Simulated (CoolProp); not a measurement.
The fluid at 298.15 K and 8.4 MPa (liquid) is heated at constant pressure to 366.1 K. The same conditions are run with several fluids, on thermodynamics alone (safety and materials aside).

Model: reference Helmholtz-energy equation of state of each fluid (R1234ze(Z): Akasaka 2019; R410A: Lemmon 2003; n-hexane: Thol 2019; hydrogen sulfide: Lemmon 2006; R507A: Lemmon 2003), in CoolProp. Blends and air are pseudo-pure fits.

| fluid | heat (kJ/kg) | final phase | final density (kg/m³) |
|---|---|---|---|
| R1234ze(Z) | 90.5 | liquid | 1070 |
| R410A | 135 | supercritical | 638 |
| n-hexane | 163 | liquid | 604 |
| hydrogen sulfide | 188 | liquid | 525 |
| R507A | 107 | supercritical | 762 |
